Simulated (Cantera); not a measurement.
Feed: 1 mol SiC, 0.85 mol CO2, 1.3 mol N2, at 1350 °C.

Cantera equilibrium calculation (NASA polynomials, part measured and part estimated; ideal gas, pure solids and liquids). Candidate condensed phases: C, Si, SiC, SiO2, Si2N2O, Si3N4; 34 gas species. Mutual solubility and eutectic melting of coexisting phases are not modelled. The tables hold silica as quartz up to 1696 K and as liquid above; real silica turns to tridymite and cristobalite and melts near 1996 K. Kinetics and transport are ignored.

Which condensed phases are stable at each of these points (P (Pa)): 0.100, 0.750, 5.60, 42, 320, 2400, 18000, 130000, 1000000?


```tsv
P (Pa)	condensed phases	Si condensed (%)
0.100	SiC(s)	54.8
0.750	SiC(s)	57.1
5.60	SiC(s)	57.5
42	SiC(s)	57.5
320	SiC(s) + Si2N2O(s)	92.4
2400	SiC(s) + Si2N2O(s)	99.5
18000	C(graphite) + Si2N2O(s)	99.9
130000	C(graphite) + Si2N2O(s)	100.0
1000000	C(graphite) + SiO2(β-quartz) + Si2N2O(s)	100.0
```

From 0.100 Pa to 42.0 Pa the condensed part is SiC(s). From 3.20 mbar to 24.0 mbar the condensed part is SiC(s) + Si2N2O(s). From 0.180 bar to 1.30 bar the condensed part is C(graphite) + Si2N2O(s). At 10.0 bar the condensed part is C(graphite) + SiO2(β-quartz) + Si2N2O(s).
